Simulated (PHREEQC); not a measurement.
Part of a PHREEQC output (ion-association model, phreeqc.dat) (species under 1e-09 mol/kgw left out):

```
Initial solution 1.

-----------------------------Solution composition------------------------------

	Elements           Molality       Moles

	C(4)              4.000e-04   4.000e-04
	Li                8.000e-04   8.000e-04

----------------------------Description of solution----------------------------

                                       pH  =  10.281      Charge balance
                                       pe  =   4.000
    Specific Conductance (µS/cm,  25°C)  = 104
                        Density (g/cm³)  =   0.99707
                               Volume (L)  =   1.00297
                        Activity of water  =   1.000
                 Ionic strength (mol/kgw)  =   9.996e-04
                       Mass of water (kg)  =   1.000e+00
                 Total alkalinity (eq/kg)  =   8.000e-04
                       Total CO2 (mol/kg)  =   4.000e-04
                       Temperature (°C)  =  25.00
                  Electrical balance (eq)  =   2.652e-15
 Percent error, 100*(Cat-|An|)/(Cat+|An|)  =   0.00
                               Iterations  =   8
                                  Total H  = 1.110128e+02
                                  Total O  = 5.550762e+01

----------------------------Distribution of species----------------------------

                                               Log       Log       Log    mole V
   Species          Molality    Activity  Molality  Activity     Gamma  cm³/mol

   OH-             2.005e-04   1.934e-04    -3.698    -3.714    -0.016     -4.11
   H2O             5.551e+01   1.000e+00     1.744    -0.000     0.000     18.07
C(4)          4.000e-04
   HCO3-           2.004e-04   1.935e-04    -3.698    -3.713    -0.015     24.68
   CO3-2           1.996e-04   1.734e-04    -3.700    -3.761    -0.061     -5.27
   CO2             2.276e-08   2.277e-08    -7.643    -7.643     0.000     34.43
Li            8.000e-04
   Li+             8.000e-04   7.725e-04    -3.097    -3.112    -0.015     -1.41

------------------------------Saturation indices-------------------------------

  Phase               SI** log IAP   log K(298 K,   1 atm)

  CO2(g)           -6.17     -7.64   -1.47  CO2
  H2(g)           -28.61    -31.71   -3.10  H2
  H2O(g)           -1.50     -0.00    1.50  H2O
  O2(g)           -26.06    -28.96   -2.89  O2

**For a gas, SI = log10(fugacity). Fugacity = pressure * phi / 1 atm.
  For ideal gases, phi = 1.
```

Question: What share of the C does its main species hold, and what mean charge does dissolved C carry?

Answer: HCO3- holds 50 % of the C; over all its species the charge per C is -1.50.

No solid was allowed to form. Species that the database lacks are ignored. Rows of some solids may be left out of the saturation table. The pe isn't typed and stays at its default of 4, so the indices of metals, sulfur and redox gases mean little.
